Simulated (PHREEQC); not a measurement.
PHREEQC input (ion-association model, phreeqc.dat):

```
SOLUTION 1
  temp 25
  units mol/kgw
  pH 7 charge
  F 0.02308
  N(-3) 0.00075
  Si 5.5e-05
END
```

Output (species under 1e-12 mol/kgw left out):

```
Initial solution 1.

-----------------------------Solution composition------------------------------

	Elements           Molality       Moles

	F                 2.308e-02   2.308e-02
	N(-3)             7.500e-04   7.500e-04
	Si                5.500e-05   5.500e-05

----------------------------Description of solution----------------------------

                                       pH  =   2.476      Charge balance
                                       pe  =   4.000
    Specific Conductance (µS/cm,  25°C)  = 1444
                        Density (g/cm³)  =   0.99727
                               Volume (L)  =   1.00321
                        Activity of water  =   1.000
                 Ionic strength (mol/kgw)  =   4.367e-03
                       Mass of water (kg)  =   1.000e+00
                 Total alkalinity (eq/kg)  =  -2.233e-02
                       Temperature (°C)  =  25.00
                  Electrical balance (eq)  =  -6.559e-13
 Percent error, 100*(Cat-|An|)/(Cat+|An|)  =  -0.00
                               Iterations  =   9
                                  Total H  = 1.110375e+02
                                  Total O  = 5.550622e+01

----------------------------Distribution of species----------------------------

                                               Log       Log       Log    mole V
   Species          Molality    Activity  Molality  Activity     Gamma  cm³/mol

   H+              3.562e-03   3.338e-03    -2.448    -2.476    -0.028      0.00
   OH-             3.257e-12   3.031e-12   -11.487   -11.518    -0.031     -4.07
   H2O             5.551e+01   9.995e-01     1.744    -0.000     0.000     18.07
F             2.308e-02
   HF              1.827e-02   1.829e-02    -1.738    -1.738     0.000     12.50
   F-              3.927e-03   3.654e-03    -2.406    -2.437    -0.031     -1.28
   HF2-            2.753e-04   2.564e-04    -3.560    -3.591    -0.031     22.09
   SiF6-2          5.500e-05   4.157e-05    -4.260    -4.381    -0.122     42.70
N(-3)         7.500e-04
   NH4+            7.500e-04   6.968e-04    -3.125    -3.157    -0.032     17.99
   NH3             1.188e-10   1.189e-10    -9.925    -9.925     0.000     24.42
Si            5.500e-05
   SiF6-2          5.500e-05   4.157e-05    -4.260    -4.381    -0.122     42.70
   H4SiO4          9.273e-11   9.282e-11   -10.033   -10.032     0.000     52.08

------------------------------Saturation indices-------------------------------

  Phase               SI** log IAP   log K(298 K,   1 atm)

  Chalcedony       -6.48    -10.03   -3.55  SiO2
  H2(g)           -13.00    -16.10   -3.10  H2
  H2O(g)           -1.50     -0.00    1.50  H2O
  NH3(g)          -11.72     -9.92    1.80  NH3
  O2(g)           -57.28    -60.17   -2.89  O2
  Quartz           -6.05    -10.03   -3.98  SiO2
  SiO2(a)          -7.32    -10.03   -2.71  SiO2

**For a gas, SI = log10(fugacity). Fugacity = pressure * phi / 1 atm.
  For ideal gases, phi = 1.
```

No solid was allowed to form. SiF6-2 is the database's only silicon fluoride. Rows of some solids may be left out of the saturation table. The pe isn't typed and stays at its default of 4, so the indices of metals, sulfur and redox gases mean little. The printed conductance leaves out ions that have no diffusion coefficient in the database.
